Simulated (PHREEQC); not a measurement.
Part of a PHREEQC output (ion-association model, phreeqc.dat) (species under 1e-09 mol/kgw left out):

```
Initial solution 1.

-----------------------------Solution composition------------------------------

	Elements           Molality       Moles

	Cl                5.400e-02   5.400e-02
	S(6)              1.100e-02   1.100e-02
	Zn                1.100e-02   1.100e-02

----------------------------Description of solution----------------------------

                                       pH  =   1.401      Charge balance
                                       pe  =   4.000
    Specific Conductance (µS/cm,  25°C)  = 18890
                        Density (g/cm³)  =   0.99970
                               Volume (L)  =   1.00405
                        Activity of water  =   0.998
                 Ionic strength (mol/kgw)  =   7.920e-02
                       Mass of water (kg)  =   1.000e+00
                 Total alkalinity (eq/kg)  =  -5.400e-02
                       Temperature (°C)  =  25.00
                  Electrical balance (eq)  =   1.292e-14
 Percent error, 100*(Cat-|An|)/(Cat+|An|)  =   0.00
                               Iterations  =   8
                                  Total H  = 1.110664e+02
                                  Total O  = 5.555022e+01

----------------------------Distribution of species----------------------------

                                               Log       Log       Log    mole V
   Species          Molality    Activity  Molality  Activity     Gamma  cm³/mol

   H+              4.753e-02   3.968e-02    -1.323    -1.401    -0.078      0.00
   H2O             5.551e+01   9.979e-01     1.744    -0.001     0.000     18.07
Cl            5.400e-02
   Cl-             5.342e-02   4.184e-02    -1.272    -1.378    -0.106     18.31
   ZnCl+           5.375e-04   4.223e-04    -3.270    -3.374    -0.105    -14.02
   ZnCl2           1.817e-05   1.850e-05    -4.741    -4.733     0.008    102.03
   ZnCl3-          1.106e-06   8.686e-07    -5.956    -6.061    -0.105     16.61
   ZnCl4-2         4.499e-08   1.822e-08    -7.347    -7.740    -0.393    146.36
S(6)          1.100e-02
   HSO4-           6.471e-03   5.141e-03    -2.189    -2.289    -0.100     40.51
   SO4-2           3.315e-03   1.333e-03    -2.480    -2.875    -0.396     15.46
   ZnSO4           1.150e-03   1.171e-03    -2.939    -2.931     0.008     21.71
   Zn(SO4)2-2      3.184e-05   1.269e-05    -4.497    -4.897    -0.400    -11.61
Zn            1.100e-02
   Zn+2            9.261e-03   3.750e-03    -2.033    -2.426    -0.393    -24.74
   ZnSO4           1.150e-03   1.171e-03    -2.939    -2.931     0.008     21.71
   ZnCl+           5.375e-04   4.223e-04    -3.270    -3.374    -0.105    -14.02
   Zn(SO4)2-2      3.184e-05   1.269e-05    -4.497    -4.897    -0.400    -11.61
   ZnCl2           1.817e-05   1.850e-05    -4.741    -4.733     0.008    102.03
   ZnCl3-          1.106e-06   8.686e-07    -5.956    -6.061    -0.105     16.61
   ZnCl4-2         4.499e-08   1.822e-08    -7.347    -7.740    -0.393    146.36

------------------------------Saturation indices-------------------------------

  Phase               SI** log IAP   log K(298 K,   1 atm)

  H2(g)           -10.85    -13.95   -3.10  H2
  H2O(g)           -1.50     -0.00    1.50  H2O
  O2(g)           -61.58    -64.48   -2.89  O2
  Zn(OH)2(e)      -11.13      0.37   11.50  Zn(OH)2

**For a gas, SI = log10(fugacity). Fugacity = pressure * phi / 1 atm.
  For ideal gases, phi = 1.
```

Question: What share of the Zn does its main species hold, and what mean charge does dissolved Zn carry?

Answer: Zn+2 holds 84 % of the Zn; over all its species the charge per Zn is 1.73.

This is a speciation only: nothing precipitates in the calculation. Complexes and solids missing from the database can't appear. Rows of some solids may be left out of the saturation table. The pe isn't typed and stays at its default of 4, so the indices of metals, sulfur and redox gases mean little.
